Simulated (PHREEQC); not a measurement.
Model water analysis in mmol/kgw, 66 °C, pH 2.88, pe 8.7: Na 1.86; K 1.67; Ca 3.23; Mg 2.63; Cl 4.63; S(6) 6.67; Br 0.197; Ba 0.00769.

Valence states are taken as typed.

The numbers come from PHREEQC with the ion-association model, phreeqc.dat.

Precipitation was switched off in this run.

**Question.** Predict the ionic strength, specific conductance.

**Answer.** ionic strength 0.0213 mol/kgw; specific conductance 4000 µS/cm.

**Question.** In which forms is Na present?

**Answer.** Na+ 99 %, NaSO4- 1.3 % of the Na.

The solution is supersaturated, for example in Barite, so a real one may precipitate; this is no full list. At this temperature some constants are extrapolated from 25 °C, and those without enthalpy data are left unchanged.
